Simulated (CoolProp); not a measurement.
A single-stage vapour-compression cycle with CF3OCH3 (HFE-143m): evaporating at 283.15 K (dew point), condensing at 341.15 K (bubble point), superheat 0 K, subcooling 8 K, compressor efficiency 0.65, no pressure losses. Each further row changes one setting.

The numbers come from the reference Helmholtz-energy equation of state, Akasaka 2012 in CoolProp.

```json
[
 {"case": "as stated", "cooling COP": "2.32", "pressure ratio": "4.74", "discharge temperature (K)": "354.5", "refrigerating effect (kJ/kg)": "114", "volumetric capacity (kJ/m³)": "1980"},
 {"case": "evaporating temperature 288.15 K", "cooling COP": "2.66", "pressure ratio": "4.04", "discharge temperature (K)": "353.0", "refrigerating effect (kJ/kg)": "(withheld)", "volumetric capacity (kJ/m³)": "2380"},
 {"case": "condensing temperature 336.15 K", "cooling COP": "2.66", "pressure ratio": "4.24", "discharge temperature (K)": "(withheld)", "refrigerating effect (kJ/kg)": "122", "volumetric capacity (kJ/m³)": "2120"},
 {"case": "subcooling 13 K", "cooling COP": "(withheld)", "pressure ratio": "4.74", "discharge temperature (K)": "354.5", "refrigerating effect (kJ/kg)": "(withheld)", "volumetric capacity (kJ/m³)": "2120"},
 {"case": "superheat 10 K", "cooling COP": "(withheld)", "pressure ratio": "4.74", "discharge temperature (K)": "(withheld)", "refrigerating effect (kJ/kg)": "125", "volumetric capacity (kJ/m³)": "(withheld)"},
 {"case": "compressor efficiency 0.55", "cooling COP": "1.96", "pressure ratio": "4.74", "discharge temperature (K)": "(withheld)", "refrigerating effect (kJ/kg)": "114", "volumetric capacity (kJ/m³)": "1980"}
]
```

**Question.** Complete the blanks.

**Answer.** 
- evaporating temperature 288.15 K, refrigerating effect (kJ/kg): 117
- condensing temperature 336.15 K, discharge temperature (K): 348.8
- subcooling 13 K, cooling COP: 2.48
- subcooling 13 K, refrigerating effect (kJ/kg): 123
- superheat 10 K, cooling COP: 2.37
- superheat 10 K, discharge temperature (K): 364.7
- superheat 10 K, volumetric capacity (kJ/m³): 2050
- compressor efficiency 0.55, discharge temperature (K): 361.3
